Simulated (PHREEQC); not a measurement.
Predominance of Cd at 25 °C: total Cd 0.0003 mol/kgw, in an inert sodium salt; pH is set by adding NaOH or an inert acid, and the ionic strength runs from 0.012 to 0.44 mol/kgw over the map. No CO2 enters from the air. The second axis is log10 of total C(4) in mol/kgw; Cd is present as Cd, under 0.21 atm of O2. Solids allowed: Cd(OH)2, Otavite. Others were left out.  Each point names the form that holds most of the Cd.

Model: ion-association model, wateq4f.dat, run in PHREEQC.

At log total C(4) = -1.83, how does the predominant form change with pH (grid from 1 to 9, step 0.5)?

Cd+2 at pH 1 to 5; Otavite (solid) at pH 5.5 to 9.

At log total C(4) = -5.58, how does the predominant form change with pH (grid from 1 to 9, step 0.5)?

Cd+2 at pH 1 to 8.5; Cd(OH)2 (solid) at pH 9.

Phases and species missing from the database can't appear, and slow reactions may keep a real system off this map.
